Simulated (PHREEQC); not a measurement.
PHREEQC input (ion-association model, phreeqc.dat):

```
SOLUTION 1
  temp 20
  units mmol/kgw
  pH 7 charge
  P 21
  Na 21
  N(-3) 0.27
END
```

Output (species under 1e-12 mol/kgw left out):

```
Initial solution 1.

-----------------------------Solution composition------------------------------

	Elements           Molality       Moles

	N(-3)             2.700e-04   2.700e-04
	Na                2.100e-02   2.100e-02
	P                 2.100e-02   2.100e-02

----------------------------Description of solution----------------------------

                                       pH  =   5.181      Charge balance
                                       pe  =   4.000
    Specific Conductance (µS/cm,  20°C)  = 1414
                        Density (g/cm³)  =   1.00006
                               Volume (L)  =   1.00247
                        Activity of water  =   0.999
                 Ionic strength (mol/kgw)  =   2.156e-02
                       Mass of water (kg)  =   1.000e+00
                 Total alkalinity (eq/kg)  =   2.700e-04
                       Temperature (°C)  =  20.00
                  Electrical balance (eq)  =  -5.140e-13
 Percent error, 100*(Cat-|An|)/(Cat+|An|)  =  -0.00
                               Iterations  =   9
                                  Total H  = 1.110552e+02
                                  Total O  = 5.559022e+01

----------------------------Distribution of species----------------------------

                                               Log       Log       Log    mole V
   Species          Molality    Activity  Molality  Activity     Gamma  cm³/mol

   H+              7.425e-06   6.590e-06    -5.129    -5.181    -0.052      0.00
   OH-             1.202e-09   1.038e-09    -8.920    -8.984    -0.064     -4.20
   H2O             5.551e+01   9.993e-01     1.744    -0.000     0.000     18.05
N(-3)         2.700e-04
   NH4+            2.700e-04   2.318e-04    -3.569    -3.635    -0.066     17.88
   NH3             1.392e-08   1.399e-08    -7.856    -7.854     0.002     24.19
Na            2.100e-02
   Na+             2.099e-02   1.827e-02    -1.678    -1.738    -0.060     -1.59
   NaHPO4-         6.750e-06   5.893e-06    -5.171    -5.230    -0.059     35.06
P             2.100e-02
   H2PO4-          2.069e-02   1.806e-02    -1.684    -1.743    -0.059     33.44
   HPO4-2          2.871e-04   1.654e-04    -3.542    -3.781    -0.239      7.27
   H3PO4           1.641e-05   1.650e-05    -4.785    -4.783     0.002     47.12
   NaHPO4-         6.750e-06   5.893e-06    -5.171    -5.230    -0.059     35.06
   PO4-3           3.715e-11   1.022e-11   -10.430   -10.990    -0.560    -21.90

------------------------------Saturation indices-------------------------------

  Phase               SI** log IAP   log K(293 K,   1 atm)

  H2(g)           -18.40    -21.49   -3.09  H2
  H2O(g)           -1.63     -0.00    1.63  H2O
  NH3(g)           -9.76     -7.85    1.90  NH3
  O2(g)           -48.19    -51.04   -2.85  O2

**For a gas, SI = log10(fugacity). Fugacity = pressure * phi / 1 atm.
  For ideal gases, phi = 1.
```

This is a speciation only: nothing precipitates in the calculation. Complexes and solids missing from the database can't appear. Rows of some solids may be left out of the saturation table. The pe isn't typed and stays at its default of 4, so the indices of metals, sulfur and redox gases mean little.
